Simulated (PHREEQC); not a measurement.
Part of a PHREEQC output (ion-association model, wateq4f.dat) (species under 1e-09 mol/kgw left out):

```
Initial solution 1.

-----------------------------Solution composition------------------------------

	Elements           Molality       Moles

	Na                1.020e-02   1.020e-02
	P                 5.260e-03   5.260e-03

----------------------------Description of solution----------------------------

                                       pH  =   8.230      Charge balance
                                       pe  =   4.000
                        Activity of water  =   1.000
                 Ionic strength (mol/kgw)  =   1.502e-02
                       Mass of water (kg)  =   1.000e+00
                 Total alkalinity (eq/kg)  =   4.940e-03
                       Temperature (°C)  =  25.00
                  Electrical balance (eq)  =  -3.207e-16
 Percent error, 100*(Cat-|An|)/(Cat+|An|)  =  -0.00
                               Iterations  =   8
                                  Total H  = 1.110180e+02
                                  Total O  = 5.552726e+01

----------------------------Distribution of species----------------------------

                                               Log       Log       Log    mole V
   Species          Molality    Activity  Molality  Activity     Gamma  cm³/mol

   OH-             1.927e-06   1.699e-06    -5.715    -5.770    -0.055     (0)
   H+              6.549e-09   5.892e-09    -8.184    -8.230    -0.046      0.00
   H2O             5.551e+01   9.997e-01     1.744    -0.000     0.000     18.07
Na            1.020e-02
   Na+             1.014e-02   8.981e-03    -1.994    -2.047    -0.053     (0)
   NaHPO4-         5.953e-05   5.289e-05    -4.225    -4.277    -0.051     (0)
P             5.260e-03
   HPO4-2          4.877e-03   3.020e-03    -2.312    -2.520    -0.208     (0)
   H2PO4-          3.226e-04   2.866e-04    -3.491    -3.543    -0.051     (0)
   NaHPO4-         5.953e-05   5.289e-05    -4.225    -4.277    -0.051     (0)
   PO4-3           6.793e-07   2.311e-07    -6.168    -6.636    -0.468     (0)

------------------------------Saturation indices-------------------------------

  Phase               SI** log IAP   log K(298 K,   1 atm)

  H2(g)           -24.46    -27.61   -3.15  H2
  H2O(g)           -1.51     -0.00    1.51  H2O
  O2(g)           -34.27    -37.16   -2.89  O2

**For a gas, SI = log10(fugacity). Fugacity = pressure * phi / 1 atm.
  For ideal gases, phi = 1.
```

What share of the P does its main species hold, and what mean charge does dissolved P carry?

HPO4-2 holds 93 % of the P; over all its species the charge per P is -1.93.

No solid was allowed to form. H3PO4, which wateq4f.dat lacks, is added to it with the constant of phreeqc.dat. Rows of some solids may be left out of the saturation table. The pe isn't typed and stays at its default of 4, so the indices of metals, sulfur and redox gases mean little.
